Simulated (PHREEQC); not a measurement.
Part of a PHREEQC output (ion-association model, wateq4f.dat) (species under 1e-09 mol/kgw left out):

```
Initial solution 1.

-----------------------------Solution composition------------------------------

	Elements           Molality       Moles

	F                 1.600e-03   1.600e-03

----------------------------Description of solution----------------------------

                                       pH  =   3.115      Charge balance
                                       pe  =   4.000
                        Activity of water  =   1.000
                 Ionic strength (mol/kgw)  =   7.905e-04
                       Mass of water (kg)  =   1.000e+00
                 Total alkalinity (eq/kg)  =  -1.600e-03
                       Temperature (°C)  =  20.00
                  Electrical balance (eq)  =  -5.785e-17
 Percent error, 100*(Cat-|An|)/(Cat+|An|)  =  -0.00
                               Iterations  =   7
                                  Total H  = 1.110140e+02
                                  Total O  = 5.550622e+01

----------------------------Distribution of species----------------------------

                                               Log       Log       Log    mole V
   Species          Molality    Activity  Molality  Activity     Gamma  cm³/mol

   H+              7.905e-04   7.669e-04    -3.102    -3.115    -0.013      0.00
   H2O             5.551e+01   1.000e+00     1.744    -0.000     0.000     18.05
F             1.600e-03
   HF              8.032e-04   8.033e-04    -3.095    -3.095     0.000     (0)
   F-              7.881e-04   7.635e-04    -3.103    -3.117    -0.014     (0)
   HF2-            2.330e-06   2.257e-06    -5.633    -5.646    -0.014     (0)
   H2F2            2.009e-06   2.010e-06    -5.697    -5.697     0.000     (0)

------------------------------Saturation indices-------------------------------

  Phase               SI** log IAP   log K(293 K,   1 atm)

  H2(g)           -14.23    -17.36   -3.13  H2
  H2O(g)           -1.64     -0.00    1.64  H2O
  O2(g)           -56.45    -59.30   -2.85  O2

**For a gas, SI = log10(fugacity). Fugacity = pressure * phi / 1 atm.
  For ideal gases, phi = 1.
```

Q: What share of the F does its main species hold, and what mean charge does dissolved F carry?

A: HF holds 50 % of the F; over all its species the charge per F is -0.49.

No solid was allowed to form. Rows of some solids may be left out of the saturation table. The pe isn't typed and stays at its default of 4, so the indices of metals, sulfur and redox gases mean little.
